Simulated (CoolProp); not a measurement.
The fluid at 420.68 K and 0.272 MPa (stagnation) flows isentropically through a choked orifice. The same conditions are run with several fluids, on thermodynamics alone (safety and materials aside).

The numbers come from the reference Helmholtz-energy equation of state of each fluid (the fluoroketone C6F12O (FK-5-1-12): McLinden 2015; carbonyl sulfide: Lemmon 2006; CH2F2 (R32): Tillner-Roth 1997; R245fa: Akasaka 2015; R1234ze(Z): Akasaka 2019) in CoolProp.

```
fluid                                throat to inlet pressure ratio  mass flux (kg/(m² s))  throat temperature (K)
-----------------------------------  ------------------------------  ---------------------  ----------------------
the fluoroketone C6F12O (FK-5-1-12)                           0.608                   1610                   414.3
carbonyl sulfide                                              0.560                    739                   378.3
CH2F2 (R32)                                                   0.565                    682                   383.2
R245fa                                                        0.595                   1050                   407.5
R1234ze(Z)                                                    0.592                    977                   404.6
```
